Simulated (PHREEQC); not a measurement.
Part of a PHREEQC output (ion-association model, phreeqc.dat) (species under 1e-09 mol/kgw left out):

```
Initial solution 1.

-----------------------------Solution composition------------------------------

	Elements           Molality       Moles

	C(4)              3.100e-02   3.100e-02
	N(-3)             4.100e-03   4.100e-03
	Na                6.222e-02   6.222e-02
	Si                1.100e-04   1.100e-04

----------------------------Description of solution----------------------------

                                       pH  =  10.602      Charge balance
                                       pe  =   4.000
    Specific Conductance (µS/cm,  50°C)  = 6847
                        Density (g/cm³)  =   0.99131
                               Volume (L)  =   1.01222
                        Activity of water  =   0.999
                 Ionic strength (mol/kgw)  =   5.951e-02
                       Mass of water (kg)  =   1.000e+00
                 Total alkalinity (eq/kg)  =   6.632e-02
                       Total CO2 (mol/kg)  =   3.100e-02
                       Temperature (°C)  =  50.00
                  Electrical balance (eq)  =  -1.076e-15
 Percent error, 100*(Cat-|An|)/(Cat+|An|)  =  -0.00
                               Iterations  =   9
                                  Total H  = 1.110305e+02
                                  Total O  = 5.560242e+01

----------------------------Distribution of species----------------------------

                                               Log       Log       Log    mole V
   Species          Molality    Activity  Molality  Activity     Gamma  cm³/mol

   OH-             2.762e-03   2.186e-03    -2.559    -2.660    -0.102     -3.48
   H2O             5.551e+01   9.986e-01     1.744    -0.001     0.000     18.23
C(4)          3.100e-02
   NaCO3-          1.556e-02   1.249e-02    -1.808    -1.903    -0.095      0.56
   CO3-2           1.284e-02   5.570e-03    -1.891    -2.254    -0.363     -4.33
   HCO3-           2.564e-03   2.081e-03    -2.591    -2.682    -0.091     26.06
   NaHCO3          3.811e-05   3.864e-05    -4.419    -4.413     0.006      1.80
   CO2             9.923e-08   1.006e-07    -7.003    -6.997     0.006     35.66
N(-3)         4.100e-03
   NH3             4.054e-03   4.110e-03    -2.392    -2.386     0.006     24.87
   NH4+            4.563e-05   3.555e-05    -4.341    -4.449    -0.108     18.48
Na            6.222e-02
   Na+             4.662e-02   3.763e-02    -1.331    -1.424    -0.093     -0.25
   NaCO3-          1.556e-02   1.249e-02    -1.808    -1.903    -0.095      0.56
   NaHCO3          3.811e-05   3.864e-05    -4.419    -4.413     0.006      1.80
Si            1.100e-04
   H3SiO4-         1.015e-04   8.092e-05    -3.994    -4.092    -0.098     28.35
   H4SiO4          6.429e-06   6.518e-06    -5.192    -5.186     0.006     50.51
   H2SiO4-2        2.067e-06   8.965e-07    -5.685    -6.047    -0.363     (0)

------------------------------Saturation indices-------------------------------

  Phase               SI** log IAP   log K(323 K,   1 atm)

  Chalcedony       -1.90     -5.18   -3.28  SiO2
  CO2(g)           -5.29     -7.00   -1.71  CO2
  H2(g)           -29.32    -32.45   -3.14  H2
  H2O(g)           -0.92     -0.00    0.92  H2O
  NH3(g)           -3.71     -2.39    1.32  NH3
  O2(g)           -17.00    -20.03   -3.03  O2
  Quartz           -1.54     -5.18   -3.64  SiO2
  SiO2(a)          -2.66     -5.18   -2.52  SiO2

**For a gas, SI = log10(fugacity). Fugacity = pressure * phi / 1 atm.
  For ideal gases, phi = 1.
```

Question: What share of the N does its main species hold, and what mean charge does dissolved N carry?

Answer: NH3 holds 99 % of the N; over all its species the charge per N is 0.01.

No solid was allowed to form. Complexes and solids missing from the database can't appear. At this temperature some constants are extrapolated from 25 °C, and those without enthalpy data are left unchanged. Rows of some solids may be left out of the saturation table. The pe isn't typed and stays at its default of 4, so the indices of metals, sulfur and redox gases mean little. Solids whose constants lack an enthalpy keep their 25 °C log K in the table.
